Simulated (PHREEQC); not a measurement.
PHREEQC input (ion-association model, phreeqc.dat):

```
SOLUTION 1
  temp 25
  units mol/kgw
  pH 7 charge
  F 0.0446
  N(-3) 0.0036
  Si 6.1e-05
  Cl 0.011
END
```

Output (species under 1e-08 mol/kgw left out):

```
Initial solution 1.

-----------------------------Solution composition------------------------------

	Elements           Molality       Moles

	Cl                1.100e-02   1.100e-02
	F                 4.460e-02   4.460e-02
	N(-3)             3.600e-03   3.600e-03
	Si                6.100e-05   6.100e-05

----------------------------Description of solution----------------------------

                                       pH  =   2.002      Charge balance
                                       pe  =   4.000
    Specific Conductance (µS/cm,  25°C)  = 4727
                        Density (g/cm³)  =   0.99762
                               Volume (L)  =   1.00374
                        Activity of water  =   0.999
                 Ionic strength (mol/kgw)  =   1.472e-02
                       Mass of water (kg)  =   1.000e+00
                 Total alkalinity (eq/kg)  =  -5.200e-02
                       Temperature (°C)  =  25.00
                  Electrical balance (eq)  =  -5.348e-13
 Percent error, 100*(Cat-|An|)/(Cat+|An|)  =  -0.00
                               Iterations  =  12
                                  Total H  = 1.110786e+02
                                  Total O  = 5.550622e+01

----------------------------Distribution of species----------------------------

                                               Log       Log       Log    mole V
   Species          Molality    Activity  Molality  Activity     Gamma  cm³/mol

   H+              1.106e-02   9.957e-03    -1.956    -2.002    -0.046      0.00
   H2O             5.551e+01   9.988e-01     1.744    -0.001     0.000     18.07
Cl            1.100e-02
   Cl-             1.100e-02   9.718e-03    -1.959    -2.012    -0.054     18.16
F             4.460e-02
   HF              4.023e-02   4.036e-02    -1.395    -1.394     0.001     12.50
   F-              3.063e-03   2.703e-03    -2.514    -2.568    -0.054     -1.23
   HF2-            4.728e-04   4.186e-04    -3.325    -3.378    -0.053     22.15
   SiF6-2          6.100e-05   3.793e-05    -4.215    -4.421    -0.206     42.91
N(-3)         3.600e-03
   NH4+            3.600e-03   3.163e-03    -2.444    -2.500    -0.056     18.04
Si            6.100e-05
   SiF6-2          6.100e-05   3.793e-05    -4.215    -4.421    -0.206     42.91

------------------------------Saturation indices-------------------------------

  Phase               SI** log IAP   log K(298 K,   1 atm)

  Chalcedony       -7.63    -11.19   -3.55  SiO2
  H2(g)           -12.05    -15.15   -3.10  H2
  H2O(g)           -1.50     -0.00    1.50  H2O
  NH3(g)          -11.54     -9.74    1.80  NH3
  O2(g)           -59.18    -62.07   -2.89  O2
  Quartz           -7.21    -11.19   -3.98  SiO2
  SiO2(a)          -8.47    -11.19   -2.71  SiO2

**For a gas, SI = log10(fugacity). Fugacity = pressure * phi / 1 atm.
  For ideal gases, phi = 1.
```

This is a speciation only: nothing precipitates in the calculation. SiF6-2 is the database's only silicon fluoride. Rows of some solids may be left out of the saturation table. The pe isn't typed and stays at its default of 4, so the indices of metals, sulfur and redox gases mean little. The printed conductance leaves out ions that have no diffusion coefficient in the database.
